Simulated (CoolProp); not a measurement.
The fluid at 425.67 K and 9.13 MPa is throttled through a valve to 4.7 MPa with no heat exchange. The same conditions are run with several fluids, on thermodynamics alone (safety and materials aside).

The numbers come from the reference Helmholtz-energy equation of state of each fluid (CF4 (R14): Platzer 1990; CHF3 (R23): Penoncello 2003; R1234ze(Z): Akasaka 2019; CH2F2 (R32): Tillner-Roth 1997; R410A: Lemmon 2003) in CoolProp. The equations of Platzer and Polt are older, rougher fits. Blends and air are pseudo-pure fits.

```json
[
 {"fluid": "CF4 (R14)", "temperature change (K)": "-8.7", "final phase": "supercritical", "final density (kg/m³)": "123"},
 {"fluid": "CHF3 (R23)", "temperature change (K)": "-19.7", "final phase": "gas", "final density (kg/m³)": "110"},
 {"fluid": "R1234ze(Z)", "temperature change (K)": "___", "final phase": "liquid", "final density (kg/m³)": "780"},
 {"fluid": "CH2F2 (R32)", "temperature change (K)": "___", "final phase": "gas", "final density (kg/m³)": "98.6"},
 {"fluid": "R410A", "temperature change (K)": "___", "final phase": "gas", "final density (kg/m³)": "___"}
]
```

What belongs in the gaps?


- R1234ze(Z), temperature change (K): -5.5
- CH2F2 (R32), temperature change (K): -34.9
- R410A, temperature change (K): -29.2
- R410A, final density (kg/m³): 135
